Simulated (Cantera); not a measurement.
A Cantera script and what it prints.

```python
import numpy as np
import cantera as ct

gas_names = """
    NO2 Ca NO N2
""".split()
cond_names = """
    CaO(s) CaO(L) Ca(a) Ca(b) Ca(L)
""".split()


# ... load() reads the species with a 1 bar reference pressure and builds the phases ...
species = {s.name: s for s in load("nasa_gas.yaml", gas_names) + load("nasa_condensed.yaml", cond_names)}
# Each term lists the table entries of one substance; the one whose range holds T is used.
reactions = {
    'NO2(g) + Ca(g) = NO(g) + CaO':
        [(-1, ['NO2']), (-1, ['Ca']), (1, ['NO']), (1, ['CaO(s)', 'CaO(L)'])],
    '2 CaO + N2(g) = 2 Ca + 2 NO(g)':
        [(-2, ['CaO(s)', 'CaO(L)']), (-1, ['N2']), (2, ['Ca(a)', 'Ca(b)', 'Ca(L)']), (2, ['NO'])],
}


def pick(names, T):
    return next(species[n] for n in names if species[n].thermo.min_temp <= T <= species[n].thermo.max_temp)


results = []
for label, terms in reactions.items():
    print(label)
    print("     T/K   dH/kJ  dS/(J/K)   dG/kJ   log10 K")
    for T in [300, 1250, 1400, 1550, 1700, 1850, 2000]:
        used = [(nu, pick(names, T)) for nu, names in terms]
        dH = sum(nu * s.thermo.h(T) for nu, s in used) / 1e6
        dS = sum(nu * s.thermo.s(T) for nu, s in used) / 1e3
        dG = dH - T * dS / 1e3
        logK = -dG * 1e6 / (ct.gas_constant * T * np.log(10))
        results.append((label, T, dH, dS, dG, logK, [s.name for _, s in used]))
        print(f"{T:8g} {dH:8.1f} {dS:8.1f} {dG:8.1f} {logK:8.2f}")
```

Result:

```
NO2(g) + Ca(g) = NO(g) + CaO
     T/K   dH/kJ  dS/(J/K)   dG/kJ   log10 K
     300   -755.8   -146.0   -712.0   123.97
    1250   -742.1   -125.3   -585.6    24.47
    1400   -739.9   -123.6   -566.9    21.15
    1550   -737.7   -122.1   -548.5    18.48
    1700   -735.4   -120.7   -530.3    16.29
    1850   -733.0   -119.3   -512.3    14.46
    2000   -730.6   -118.1   -494.5    12.91
2 CaO + N2(g) = 2 Ca + 2 NO(g)
     T/K   dH/kJ  dS/(J/K)   dG/kJ   log10 K
     300   1452.7    238.4   1381.2  -240.48
    1250   1465.6    246.6   1157.4   -48.36
    1400   1465.9    246.8   1120.4   -41.80
    1550   1465.9    246.8   1083.4   -36.51
    1700   1465.8    246.7   1046.4   -32.15
    1850   1465.5    246.6   1009.4   -28.50
    2000   1465.1    246.3    972.4   -25.40
```

Cantera with NASA thermochemical tables; ideal gases at 1 bar, condensed phases pure. Condensed species are held in their standard states even where they would react or evaporate.
